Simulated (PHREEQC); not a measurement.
Part of a PHREEQC output (ion-association model, wateq4f.dat) (species under 1e-09 mol/kgw left out):

```
Initial solution 1.

-----------------------------Solution composition------------------------------

	Elements           Molality       Moles

	Ca                9.900e-04   9.900e-04
	Cl                1.980e-03   1.980e-03
	Fe(2)             2.400e-01   2.400e-01
	Na                6.900e-04   6.900e-04
	P                 6.300e-04   6.300e-04
	S(6)              2.400e-01   2.400e-01

----------------------------Description of solution----------------------------

                                       pH  =   5.251      Charge balance
                                       pe  =   4.000
                        Activity of water  =   0.994
                 Ionic strength (mol/kgw)  =   4.807e-01
                       Mass of water (kg)  =   1.000e+00
                 Total alkalinity (eq/kg)  =  -1.218e-15
                       Temperature (°C)  =  25.00
                  Electrical balance (eq)  =   1.322e-11
 Percent error, 100*(Cat-|An|)/(Cat+|An|)  =   0.00
                               Iterations  =  13
                                  Total H  = 1.110137e+02
                                  Total O  = 5.646886e+01

----------------------------Distribution of species----------------------------

                                               Log       Log       Log    mole V
   Species          Molality    Activity  Molality  Activity     Gamma  cm³/mol

   H+              7.325e-06   5.608e-06    -5.135    -5.251    -0.116      0.00
   OH-             2.791e-09   1.774e-09    -8.554    -8.751    -0.197     (0)
   H2O             5.551e+01   9.938e-01     1.744    -0.003     0.000     18.07
Ca            9.900e-04
   CaSO4           5.330e-04   5.954e-04    -3.273    -3.225     0.048     (0)
   Ca+2            4.569e-04   1.196e-04    -3.340    -3.922    -0.582     (0)
   CaH2PO4+        1.135e-07   7.877e-08    -6.945    -7.104    -0.159     (0)
   CaHSO4+         2.671e-08   1.956e-08    -7.573    -7.709    -0.135     (0)
   CaHPO4          1.673e-08   1.869e-08    -7.777    -7.728     0.048     (0)
Cl            1.980e-03
   Cl-             1.905e-03   1.231e-03    -2.720    -2.910    -0.190     (0)
   FeCl+           7.504e-05   5.128e-05    -4.125    -4.290    -0.165     (0)
Fe(2)         2.400e-01
   FeSO4           1.198e-01   1.339e-01    -0.921    -0.873     0.048     (0)
   Fe+2            1.195e-01   3.017e-02    -0.923    -1.520    -0.598     (0)
   FeH2PO4+        5.608e-04   3.893e-04    -3.251    -3.410    -0.159     (0)
   FeCl+           7.504e-05   5.128e-05    -4.125    -4.290    -0.165     (0)
   FeHPO4          3.064e-05   3.423e-05    -4.514    -4.466     0.048     (0)
   FeHSO4+         6.738e-06   4.935e-06    -5.171    -5.307    -0.135     (0)
   FeOH+           2.474e-06   1.691e-06    -5.607    -5.772    -0.165     (0)
Na            6.900e-04
   Na+             6.118e-04   4.341e-04    -3.213    -3.362    -0.149     (0)
   NaSO4-          7.820e-05   5.428e-05    -4.107    -4.265    -0.159     (0)
P             6.300e-04
   FeH2PO4+        5.608e-04   3.893e-04    -3.251    -3.410    -0.159     (0)
   H2PO4-          3.708e-05   2.574e-05    -4.431    -4.589    -0.159     (0)
   FeHPO4          3.064e-05   3.423e-05    -4.514    -4.466     0.048     (0)
   HPO4-2          1.306e-06   2.849e-07    -5.884    -6.545    -0.661     (0)
   CaH2PO4+        1.135e-07   7.877e-08    -6.945    -7.104    -0.159     (0)
   H3PO4           1.903e-08   2.125e-08    -7.721    -7.673     0.048     (0)
   CaHPO4          1.673e-08   1.869e-08    -7.777    -7.728     0.048     (0)
S(6)          2.400e-01
   FeSO4           1.198e-01   1.339e-01    -0.921    -0.873     0.048     (0)
   SO4-2           1.196e-01   2.495e-02    -0.922    -1.603    -0.681     (0)
   CaSO4           5.330e-04   5.954e-04    -3.273    -3.225     0.048     (0)
   NaSO4-          7.820e-05   5.428e-05    -4.107    -4.265    -0.159     (0)
   HSO4-           2.034e-05   1.360e-05    -4.692    -4.866    -0.175     (0)
   FeHSO4+         6.738e-06   4.935e-06    -5.171    -5.307    -0.135     (0)
   CaHSO4+         2.671e-08   1.956e-08    -7.573    -7.709    -0.135     (0)

------------------------------Saturation indices-------------------------------

  Phase               SI** log IAP   log K(298 K,   1 atm)

  Gypsum           -0.95     -5.53   -4.58  CaSO4:2H2O
  H2(g)           -18.50    -21.65   -3.15  H2
  H2O(g)           -1.51     -0.00    1.51  H2O
  Halite           -7.85     -6.27    1.58  NaCl
  Hydroxyapatite  -14.82    -18.24   -3.42  Ca5(PO4)3OH
  Melanterite      -0.93     -3.14   -2.21  FeSO4:7H2O
  Mirabilite       -7.24     -8.35   -1.11  Na2SO4:10H2O
  O2(g)           -46.19    -49.08   -2.89  O2
  Portlandite     -16.23      6.57   22.80  Ca(OH)2
  Thenardite       -8.15     -8.33   -0.18  Na2SO4
  Vivianite         4.14    -31.86  -36.00  Fe3(PO4)2:8H2O

**For a gas, SI = log10(fugacity). Fugacity = pressure * phi / 1 atm.
  For ideal gases, phi = 1.
```

**Question.** What share of the Ca does its main species hold, and what mean charge does dissolved Ca carry?

**Answer.** CaSO4 holds 54 % of the Ca; over all its species the charge per Ca is 0.92.

This is a speciation only: nothing precipitates in the calculation. Saturation is exceeded, for instance for Vivianite; the values hold only as long as no solid forms. H3PO4, which wateq4f.dat lacks, is added to it with the constant of phreeqc.dat. Rows of some solids may be left out of the saturation table. The pe isn't typed and stays at its default of 4, so the indices of metals, sulfur and redox gases mean little.
